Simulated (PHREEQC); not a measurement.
PHREEQC input (ion-association model, wateq4f.dat):

```
SOLUTION 1
  temp 25
  units mmol/kgw
  pH 7 charge
  F 125
  Si 16
  Cs 0.55
END
```

Output (species under 1e-08 mol/kgw left out):

```
Initial solution 1.

-----------------------------Solution composition------------------------------

	Elements           Molality       Moles

	Cs                5.500e-04   5.500e-04
	F                 1.250e-01   1.250e-01
	Si                1.600e-02   1.600e-02

----------------------------Description of solution----------------------------

                                       pH  =   1.559      Charge balance
                                       pe  =   4.000
                        Activity of water  =   0.999
                 Ionic strength (mol/kgw)  =   4.882e-02
                       Mass of water (kg)  =   1.000e+00
                 Total alkalinity (eq/kg)  =  -1.245e-01
                       Temperature (°C)  =  25.00
                  Electrical balance (eq)  =  -9.856e-12
 Percent error, 100*(Cat-|An|)/(Cat+|An|)  =  -0.00
                               Iterations  =  12
                                  Total H  = 1.110729e+02
                                  Total O  = 5.550622e+01

----------------------------Distribution of species----------------------------

                                               Log       Log       Log    mole V
   Species          Molality    Activity  Molality  Activity     Gamma  cm³/mol

   H+              3.227e-02   2.758e-02    -1.491    -1.559    -0.068      0.00
   H2O             5.551e+01   9.987e-01     1.744    -0.001     0.000     18.07
Cs            5.500e-04
   Cs+             5.500e-04   4.524e-04    -3.260    -3.344    -0.085     (0)
F             1.250e-01
   HF              2.485e-02   2.513e-02    -1.605    -1.600     0.005     (0)
   SiF6-2          1.600e-02   7.471e-03    -1.796    -2.127    -0.331     (0)
   H2F2            1.628e-03   1.646e-03    -2.788    -2.783     0.005     (0)
   F-              7.473e-04   6.076e-04    -3.127    -3.216    -0.090     (0)
   HF2-            7.207e-05   5.860e-05    -4.142    -4.232    -0.090     (0)
Si            1.600e-02
   SiF6-2          1.600e-02   7.471e-03    -1.796    -2.127    -0.331     (0)
   H4SiO4          1.667e-07   1.686e-07    -6.778    -6.773     0.005     (0)

------------------------------Saturation indices-------------------------------

  Phase               SI** log IAP   log K(298 K,   1 atm)

  Chalcedony       -3.22     -6.77   -3.55  SiO2
  Cristobalite     -3.19     -6.77   -3.59  SiO2
  H2(g)           -11.12    -14.27   -3.15  H2
  H2O(g)           -1.51     -0.00    1.51  H2O
  O2(g)           -60.95    -63.84   -2.89  O2
  Quartz           -2.79     -6.77   -3.98  SiO2
  Silicagel        -3.75     -6.77   -3.02  SiO2
  SiO2(a)          -4.06     -6.77   -2.71  SiO2

**For a gas, SI = log10(fugacity). Fugacity = pressure * phi / 1 atm.
  For ideal gases, phi = 1.
```

No solid was allowed to form. SiF6-2 is the database's only silicon fluoride. Rows of some solids may be left out of the saturation table. The pe isn't typed and stays at its default of 4, so the indices of metals, sulfur and redox gases mean little.
